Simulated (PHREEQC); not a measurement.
Part of a PHREEQC output (ion-association model, phreeqc.dat) (species under 1e-09 mol/kgw left out):

```
Initial solution 1.

-----------------------------Solution composition------------------------------

	Elements           Molality       Moles

	C(4)              1.700e-04   1.700e-04
	Cl                1.440e-01   1.440e-01
	Mg                7.209e-02   7.209e-02
	Na                3.400e-04   3.400e-04
	S(6)              9.100e-05   9.100e-05

----------------------------Description of solution----------------------------

                                       pH  =   8.031      Charge balance
                                       pe  =   4.000
    Specific Conductance (µS/cm,  55°C)  = 23054
                        Density (g/cm³)  =   0.99137
                               Volume (L)  =   1.01565
                        Activity of water  =   0.996
                 Ionic strength (mol/kgw)  =   2.160e-01
                       Mass of water (kg)  =   1.000e+00
                 Total alkalinity (eq/kg)  =   3.400e-04
                       Total CO2 (mol/kg)  =   1.700e-04
                       Temperature (°C)  =  55.00
                  Electrical balance (eq)  =   9.631e-14
 Percent error, 100*(Cat-|An|)/(Cat+|An|)  =   0.00
                               Iterations  =   6
                                  Total H  = 1.110127e+02
                                  Total O  = 5.550724e+01

----------------------------Distribution of species----------------------------

                                               Log       Log       Log    mole V
   Species          Molality    Activity  Molality  Activity     Gamma  cm³/mol

   OH-             1.139e-05   7.832e-06    -4.943    -5.106    -0.163     -3.08
   H+              1.185e-08   9.311e-09    -7.926    -8.031    -0.105      0.00
   H2O             5.551e+01   9.963e-01     1.744    -0.002     0.000     18.28
C(4)          1.700e-04
   HCO3-           1.093e-04   7.979e-05    -3.961    -4.098    -0.137     26.68
   MgHCO3+         3.765e-05   2.635e-05    -4.424    -4.579    -0.155      6.20
   MgCO3           1.956e-05   2.056e-05    -4.709    -4.687     0.022    -17.10
   CO3-2           2.101e-06   5.967e-07    -5.678    -6.224    -0.547     -3.72
   CO2             1.371e-06   1.441e-06    -5.863    -5.841     0.022     35.92
   NaCO3-          1.495e-08   1.092e-08    -7.825    -7.962    -0.136      1.68
   NaHCO3          9.093e-09   9.557e-09    -8.041    -8.020     0.022      1.80
Cl            1.440e-01
   Cl-             1.440e-01   1.003e-01    -0.842    -0.999    -0.157     18.67
Mg            7.209e-02
   Mg+2            7.183e-02   2.278e-02    -1.144    -1.643    -0.499    -21.79
   MgOH+           1.383e-04   1.037e-04    -3.859    -3.984    -0.125     (0)
   MgSO4           6.661e-05   7.000e-05    -4.176    -4.155     0.022      6.63
   MgHCO3+         3.765e-05   2.635e-05    -4.424    -4.579    -0.155      6.20
   MgCO3           1.956e-05   2.056e-05    -4.709    -4.687     0.022    -17.10
Na            3.400e-04
   Na+             3.400e-04   2.485e-04    -3.469    -3.605    -0.136      0.12
   NaCO3-          1.495e-08   1.092e-08    -7.825    -7.962    -0.136      1.68
   NaSO4-          1.318e-08   9.619e-09    -7.880    -8.017    -0.137     16.30
   NaHCO3          9.093e-09   9.557e-09    -8.041    -8.020     0.022      1.80
S(6)          9.100e-05
   MgSO4           6.661e-05   7.000e-05    -4.176    -4.155     0.022      6.63
   SO4-2           2.438e-05   6.497e-06    -4.613    -5.187    -0.574     18.24
   NaSO4-          1.318e-08   9.619e-09    -7.880    -8.017    -0.137     16.30

------------------------------Saturation indices-------------------------------

  Phase               SI** log IAP   log K(328 K,   1 atm)

  CO2(g)           -4.09     -5.84   -1.75  CO2
  H2(g)           -24.19    -27.33   -3.14  H2
  H2O(g)           -0.81     -0.00    0.81  H2O
  Halite           -6.20     -4.60    1.59  NaCl
  O2(g)           -25.88    -28.93   -3.05  O2

**For a gas, SI = log10(fugacity). Fugacity = pressure * phi / 1 atm.
  For ideal gases, phi = 1.
```

What share of the C does its main species hold, and what mean charge does dissolved C carry?

HCO3- holds 64 % of the C; over all its species the charge per C is -0.45.

This is a speciation only: nothing precipitates in the calculation. Species that the database lacks are ignored. At this temperature some constants are extrapolated from 25 °C, and those without enthalpy data are left unchanged. Rows of some solids may be left out of the saturation table. The pe isn't typed and stays at its default of 4, so the indices of metals, sulfur and redox gases mean little. Solids whose constants lack an enthalpy keep their 25 °C log K in the table.
